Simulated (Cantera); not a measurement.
Feed: 1 mol SiF₄, 0.11 mol HCl, a varied amount of H₂, 0.86 mol C₂H₂, equilibrated at 14000 Pa.

Points: T (K) = 925, 1125, 1325, 1525, 1725, 1925, 2125, 2325, 2525; n(H2) (mol) = 2.2, 3.7, 6.3, 11, 18, 31, 52, 88, 150, 250, 430, 730, 1200.

Cantera's Mixture.equilibrate('TP', solver="vcs", rtol=1e-11, max_steps=5000) on the NASA tables stopped like this:

```
ERROR: FAILURE its = 5001!

*******************************************************************************
CanteraError thrown by MultiPhase::equilibrate:
VCS solver failed. Return code: -1
*******************************************************************************
```

**Question.** What got this run through?

**Answer.** One answer among several that fit: The failure is numerical, not chemical. The same input converged with solver="gibbs", rtol=1e-10, max_steps=50000, and the result passed a check of the equilibrium conditions:
```
    925        2.2  C(gr)
    925        3.7  C(gr)
    925        6.3  C(gr)
    925         11  C(gr)
    925         18  C(gr)
    925         31  C(gr)
    925         52  C(gr)
    925         88  gas only
    925        150  gas only
    925        250  gas only
    925        430  gas only
    925        730  gas only
    925       1200  gas only
   1125        2.2  C(gr)
   1125        3.7  C(gr)
   1125        6.3  C(gr)
   1125         11  C(gr)
   1125         18  C(gr)
   1125         31  C(gr)
   1125         52  C(gr)
   1125         88  C(gr)
   1125        150  C(gr) + SiC(b)
   1125        250  C(gr) + SiC(b)
   1125        430  SiC(b)
   1125        730  SiC(b)
   1125       1200  SiC(b)
   1325        2.2  C(gr)
   1325        3.7  C(gr)
   1325        6.3  C(gr)
   1325         11  C(gr)
   1325         18  C(gr) + SiC(b)
   1325         31  C(gr) + SiC(b)
   1325         52  C(gr) + SiC(b)
   1325         88  C(gr) + SiC(b)
   1325        150  C(gr) + SiC(b)
   1325        250  C(gr) + SiC(b)
   1325        430  C(gr) + SiC(b)
   1325        730  C(gr) + SiC(b)
   1325       1200  C(gr) + SiC(b)
   1525        2.2  C(gr)
   1525        3.7  C(gr)
   1525        6.3  C(gr)
   1525         11  C(gr) + SiC(b)
   1525         18  C(gr) + SiC(b)
   1525         31  C(gr) + SiC(b)
   1525         52  C(gr) + SiC(b)
   1525         88  C(gr) + SiC(b)
   1525        150  C(gr) + SiC(b)
   1525        250  C(gr) + SiC(b)
   1525        430  C(gr) + SiC(b)
   1525        730  C(gr) + SiC(b)
   1525       1200  C(gr) + SiC(b)
   1725        2.2  C(gr)
   1725        3.7  C(gr)
   1725        6.3  C(gr)
   1725         11  C(gr) + SiC(b)
   1725         18  C(gr) + SiC(b)
   1725         31  C(gr) + SiC(b)
   1725         52  C(gr) + SiC(b)
   1725         88  C(gr) + SiC(b)
   1725        150  C(gr) + SiC(b)
   1725        250  C(gr) + SiC(b)
   1725        430  C(gr) + SiC(b)
   1725        730  C(gr) + SiC(b)
   1725       1200  C(gr) + SiC(b)
   1925        2.2  C(gr)
   1925        3.7  C(gr)
   1925        6.3  C(gr)
   1925         11  C(gr)
   1925         18  C(gr) + SiC(b)
   1925         31  C(gr) + SiC(b)
   1925         52  C(gr) + SiC(b)
   1925         88  C(gr) + SiC(b)
   1925        150  C(gr) + SiC(b)
   1925        250  C(gr) + SiC(b)
   1925        430  C(gr) + SiC(b)
   1925        730  C(gr) + SiC(b)
   1925       1200  SiC(b)
   2125        2.2  C(gr)
   2125        3.7  C(gr)
   2125        6.3  C(gr)
   2125         11  C(gr)
   2125         18  C(gr)
   2125         31  C(gr) + SiC(b)
   2125         52  C(gr) + SiC(b)
   2125         88  C(gr) + SiC(b)
   2125        150  C(gr) + SiC(b)
   2125        250  C(gr) + SiC(b)
   2125        430  SiC(b)
   2125        730  SiC(b)
   2125       1200  SiC(b)
   2325        2.2  C(gr)
   2325        3.7  C(gr)
   2325        6.3  C(gr)
   2325         11  C(gr)
   2325         18  C(gr)
   2325         31  C(gr) + SiC(b)
   2325         52  C(gr) + SiC(b)
   2325         88  C(gr) + SiC(b)
   2325        150  SiC(b)
   2325        250  SiC(b)
   2325        430  gas only
   2325        730  gas only
   2325       1200  gas only
   2525        2.2  C(gr)
   2525        3.7  C(gr)
   2525        6.3  C(gr)
   2525         11  C(gr)
   2525         18  C(gr)
   2525         31  C(gr)
   2525         52  C(gr)
   2525         88  gas only
   2525        150  gas only
   2525        250  gas only
   2525        430  gas only
   2525        730  gas only
   2525       1200  gas only
```

The gas is ideal and each condensed phase is pure. The tables' values for SiCl3, SiF2, SiF3 are old estimates.
